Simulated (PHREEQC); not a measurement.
Model water analysis in mg/kgw, 25 °C, pH 7.93, pe 11.2:

| constituent | mg/kgw |
|---|---|
| Na | 0.00978 |
| K | 0.0335 |
| Ca | 0.0107 |
| Mg | 0.00661 |
| Cl | 0.0243 |
| S(6) as SO4 | 0.0231 |
| Alkalinity as HCO3 | 0.073 |
| Cd | 0.0082 |

Valence states are taken as typed.

The numbers come from PHREEQC with the ion-association model, phreeqc.dat.

Question: Give the saturation index SI = log(IAP/K) of Cd(OH)2 (Cd(OH)2), Otavite (CdCO3), before anything precipitates. Which could form?

Answer: Cd(OH)2 -4.93; Otavite -3.91. All of them are undersaturated. (pH 7.93.)

A positive SI says that a solid can form, not how fast.
